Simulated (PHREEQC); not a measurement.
Dissolve 1 mmol/kgw MgCl2, 0.016 mmol/kgw CO2 and 0.68 mmol/kgw NaCl at 25 °C. Closed to the air; pH follows from the charge balance.

Model: Pitzer model, pitzer.dat, run in PHREEQC.

| quantity | before | after |
|---|---|---|
| pH | 5.61 | 5.61 |
| MgOH+ (mol/kgw) | 5.16e-10 | 2.16e-9 |
| SI of Halite (NaCl) | -7.38 | -6.83 |
| SI of Brucite (Mg(OH)2) | -9.01 | -8.40 |

### Question
Name the change that produced these shifts.
(A) diluted 10-fold with water
(B) MgCl2 from 0.001 to 0.0011 mol/kgw
(C) MgCl2 from 0.001 to 0.005 mol/kgw
(D) CO2 left out
(E) MgCl2 from 0.001 to 0.0005 mol/kgw

### Answer
C, MgCl2 from 0.001 to 0.005 mol/kgw

Precipitation was switched off in this run.
